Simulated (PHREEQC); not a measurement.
## Copper plating or etch bath: speciation

Dissolve 0.0115 mol Cu(NO3)2, 0.000105 mol H2SO4 and 3.3e-05 mol Na2SO4 per kg of water at 20 °C. Closed to the air; pH follows from the charge balance.

Model: ion-association model, wateq4f.dat, run in PHREEQC.

### Question
Give the saturation index SI = log(IAP/K) of Tenorite (CuO), Chalcanthite (CuSO4:5H2O), Cu(OH)2 (Cu(OH)2), before anything precipitates. Which could form?

### Answer
Tenorite -2.55; Chalcanthite -3.92; Cu(OH)2 -3.57. All of them are undersaturated. (pH 3.74.)

A positive SI says that a solid can form, not how fast.
